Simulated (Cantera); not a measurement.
A freely propagating, adiabatic, planar premixed flame of 8.56 % CH4, 0.522 % H2, 19.1 % O2, 71.8 % N2, unburnt at 500 K and 1.50 bar; mixture-averaged transport, grid criteria slope 0.08 and curve 0.16, no radiation.

Detailed kinetics in Cantera: GRI-Mech 3.0 (53 species, 325 reactions). Burning velocities carry a grid error of a few per cent, more on coarse grids.

**Question.** Predict: laminar burning velocity; thermal thickness; peak x(CH2CO); peak x(H2O2); peak x(CO).

**Answer.** 
| Property | Result |
|---|---|
| laminar burning velocity | 78.2 cm/s |
| thermal thickness | 0.268 mm |
| peak x(CH2CO) | 0.000103 |
| peak x(H2O2) | 2.45e-5 |
| peak x(CO) | 0.0425 |
